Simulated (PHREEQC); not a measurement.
Predominance of Cu at 25 °C: total Cu 8e-06 mol/kgw, in an inert sodium salt; pH is set by adding NaOH or an inert acid, and the ionic strength runs from 0.0011 to 0.53 mol/kgw over the map. No CO2 enters from the air. The second axis is log10 of total C(4) in mol/kgw; Cu is present as Cu(2), under 0.21 atm of O2. Solids allowed: Tenorite, Malachite. Others were left out.  Each point names the form that holds most of the Cu.

Model: ion-association model, wateq4f.dat, run in PHREEQC.

```
log total C(4) | pH from 1 to 13 in steps of 0.75
    -1 | 2 2 2 2 2 2 4 4 5 5 7 7 1 1 1 1 6
 -1.33 | 2 2 2 2 2 2 4 4 5 3 3 1 1 1 1 1 6
 -1.67 | 2 2 2 2 2 2 2 4 5 3 1 1 1 1 1 1 6
    -2 | 2 2 2 2 2 2 2 4 3 3 1 1 1 1 1 1 6
 -2.33 | 2 2 2 2 2 2 2 2 3 1 1 1 1 1 1 1 1
 -2.67 | 2 2 2 2 2 2 2 2 3 1 1 1 1 1 1 1 1
    -3 | 2 2 2 2 2 2 2 2 1 1 1 1 1 1 1 1 1
 -3.33 | 2 2 2 2 2 2 2 2 1 1 1 1 1 1 1 1 1
 -3.67 | 2 2 2 2 2 2 2 2 1 1 1 1 1 1 1 1 1
    -4 | 2 2 2 2 2 2 2 2 1 1 1 1 1 1 1 1 1
 -4.33 | 2 2 2 2 2 2 2 2 1 1 1 1 1 1 1 1 1
 -4.67 | 2 2 2 2 2 2 2 2 1 1 1 1 1 1 1 1 1
    -5 | 2 2 2 2 2 2 2 2 1 1 1 1 1 1 1 1 1
```

Key: 1 = Tenorite (solid), 2 = Cu+2, 3 = Malachite (solid), 4 = CuHCO3+, 5 = CuCO3 (aq), 6 = Cu(OH)4-2, 7 = Cu(CO3)2-2.

Phases and species missing from the database can't appear, and slow reactions may keep a real system off this map.
